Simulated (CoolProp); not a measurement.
The fluid at 293.15 K and 0.475 MPa flows at 18 m/s in a round tube of 6 mm bore and 45 µm roughness, fully developed (64/Re and Nu = 3.66 if laminar; Colebrook and Gnielinski if turbulent). The same conditions are run with several fluids, on thermodynamics alone (safety and materials aside).

Model: reference Helmholtz-energy equation of state of each fluid (R507A: Lemmon 2003; CHF3 (R23): Penoncello 2003; dry air: Lemmon 2000; R13: Platzer 1990; R125: Lemmon 2005), in CoolProp. The equations of Platzer and Polt are older, rougher fits. Blends and air are pseudo-pure fits.

**Question.** Rank R507A, CHF3 (R23), dry air, R13, R125 by Reynolds number, highest first.

**Answer.** R125 (215000), R507A (189000), R13 (163000), CHF3 (R23) (104000), dry air (33400)

```json
[
 {"fluid": "R507A", "Darcy friction factor": "0.0349", "pressure drop (Pa/m)": "19900", "heat-transfer coefficient (W/(m² K))": "1700", "mass flow (kg/h)": "38.7"},
 {"fluid": "CHF3 (R23)", "Darcy friction factor": "0.0352", "pressure drop (Pa/m)": "13500", "heat-transfer coefficient (W/(m² K))": "956", "mass flow (kg/h)": "26.0"},
 {"fluid": "dry air", "Darcy friction factor": "0.0365", "pressure drop (Pa/m)": "5580", "heat-transfer coefficient (W/(m² K))": "553", "mass flow (kg/h)": "10.4"},
 {"fluid": "R13", "Darcy friction factor": "0.0349", "pressure drop (Pa/m)": "20100", "heat-transfer coefficient (W/(m² K))": "1280", "mass flow (kg/h)": "39.1"},
 {"fluid": "R125", "Darcy friction factor": "0.0348", "pressure drop (Pa/m)": "23900", "heat-transfer coefficient (W/(m² K))": "1910", "mass flow (kg/h)": "46.6"}
]
```

Transport values come from each fluid's own correlations; those of R13 are estimates that may be off by 10 % or more.
